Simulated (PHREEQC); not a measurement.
Solution (3.1 °C): 0.069 mol Sr(NO3)2 and 0.08 mol Al2(SO4)3 per kg of water. Closed to the air; pH follows from the charge balance.

Computed with PHREEQC (ion-association model, phreeqc.dat).

Precipitation was switched off in this run.

Task: Predict the pH, activity of water.

Result: pH 4.00; activity of water 0.993.

Task: In which forms is Al present?

Result: AlSO4+ 63 %, Al(SO4)2- 21 %, Al+3 16 % of the Al.

Saturation is exceeded, for instance for Celestite; the values hold only as long as no solid forms. Complexes and solids missing from the database can't appear. At this temperature some constants are extrapolated from 25 °C, and those without enthalpy data are left unchanged.
